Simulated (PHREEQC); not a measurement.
Solution (60 °C): 0.067 mol/kgw FeCl3, 0.00014 mol/kgw HCl and 0.18 mol/kgw Na2SO4. Closed to the air; pH follows from the charge balance.

All values are PHREEQC results (ion-association model, wateq4f.dat), not measurements.

### Question
Give the saturation index SI = log(IAP/K) of Halite (NaCl), Hematite (Fe2O3), Mirabilite (Na2SO4:10H2O), Goethite (FeOOH), Jarosite-Na (NaFe3(SO4)2(OH)6), before anything precipitates. Which could form?

### Answer
Halite -3.21; Hematite +13.97; Mirabilite -3.53; Goethite +5.90; Jarosite-Na +7.19. Supersaturated: Hematite, Goethite, Jarosite-Na. (pH 2.64.)

At this temperature some constants are extrapolated from 25 °C, and those without enthalpy data are left unchanged.
